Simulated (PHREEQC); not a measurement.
A solution holds 33 mmol/kgw Pb(NO3)2, 14 mmol/kgw CuCl2, 95 mmol/kgw HCl and 130 mmol/kgw Na2SO4, at 5 °C. Closed to the air; pH follows from the charge balance.

Equilibrium calculation in PHREEQC: ion-association model, wateq4f.dat.

Precipitation was switched off in this run.

Q: Estimate the pH, activity of water.

A: pH 1.40; activity of water 0.989.

Q: In which forms is Cl present?

A: Cl- 94 %, PbCl+ 4.6 %, PbCl2 1.1 % of the Cl.

Saturation is exceeded, for instance for Anglesite, Cotunnite; the values hold only as long as no solid forms. Complexes and solids missing from the database can't appear. At this temperature some constants are extrapolated from 25 °C, and those without enthalpy data are left unchanged.
